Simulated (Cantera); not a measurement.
Input (Python, Cantera) and output of one run.

```python
import numpy as np
import cantera as ct

gas_names = """
    O2 CO
""".split()
cond_names = """
    Ti(b) TiC(s) TiO(a) TiO2(ru) Ti2O3(b) Ti3O5(b) Ti4O7(s)
""".split()


# ... load() reads the species with a 1 bar reference pressure and builds the phases ...
species = {s.name: s for s in load("nasa_gas.yaml", gas_names) + load("nasa_condensed.yaml", cond_names)}
T = 1225
g = {n: (s.thermo.h(T) - T * s.thermo.s(T)) / (ct.gas_constant * T * np.log(10)) for n, s in species.items()}
valid = cond_names  # the entries whose range holds T


def stable(la, lb):
    # potentials (over RT ln 10) of the two non-metals from log10 p(O2) and log10 p(CO) in bar
    mu = {}
    mu["O"] = (g["O2"] + la) / 2
    mu["C"] = (g["CO"] + lb - 1 * mu["O"]) / 1
    cost = {}
    for n in valid:
        c = species[n].composition
        cost[n] = (g[n] - sum(c.get(e, 0) * m for e, m in mu.items())) / c["Ti"]
    return min(cost, key=cost.get)


results = []
for lb in [1, -0.3, -1.7, -3, -4.3, -5.7, -7, -8.3, -9.7, -11]:
    row = [stable(la, lb) for la in [-27, -25.8, -24.7, -23.5, -22.3, -21.1, -20, -18.8, -17.6, -16.4, -15.3, -14.1, -12.9, -11.7, -10.6, -9.4, -8.2, -7, -5.9, -4.7, -3.5, -2.3, -1.2, 0]]
    results.append(row)
    print(f"{lb:6.1f}  " + " ".join(f"{valid.index(n):x}" for n in row))
print("key: " + ", ".join(f"{i:x} {n}" for i, n in enumerate(valid)))
```

Output:

```
   1.0  1 1 1 1 1 6 3 3 3 3 3 3 3 3 3 3 3 3 3 3 3 3 3 3
  -0.3  1 1 1 1 1 6 3 3 3 3 3 3 3 3 3 3 3 3 3 3 3 3 3 3
  -1.7  1 1 1 1 6 6 3 3 3 3 3 3 3 3 3 3 3 3 3 3 3 3 3 3
  -3.0  1 1 1 5 6 6 3 3 3 3 3 3 3 3 3 3 3 3 3 3 3 3 3 3
  -4.3  1 1 4 5 6 6 3 3 3 3 3 3 3 3 3 3 3 3 3 3 3 3 3 3
  -5.7  1 4 4 5 6 6 3 3 3 3 3 3 3 3 3 3 3 3 3 3 3 3 3 3
  -7.0  4 4 4 5 6 6 3 3 3 3 3 3 3 3 3 3 3 3 3 3 3 3 3 3
  -8.3  4 4 4 5 6 6 3 3 3 3 3 3 3 3 3 3 3 3 3 3 3 3 3 3
  -9.7  4 4 4 5 6 6 3 3 3 3 3 3 3 3 3 3 3 3 3 3 3 3 3 3
 -11.0  4 4 4 5 6 6 3 3 3 3 3 3 3 3 3 3 3 3 3 3 3 3 3 3
key: 0 Ti(b), 1 TiC(s), 2 TiO(a), 3 TiO2(ru), 4 Ti2O3(b), 5 Ti3O5(b), 6 Ti4O7(s)
```

Cantera with NASA thermochemical tables; ideal gases at 1 bar, condensed phases pure. TiC, TiO: taken at fixed stoichiometry. Not in the tables: Magnéli phases beyond Ti4O7, TiC-TiO solid solutions. Part of the grid cannot be reached: there another gas would pass 10 bar, or a non-metal would condense.
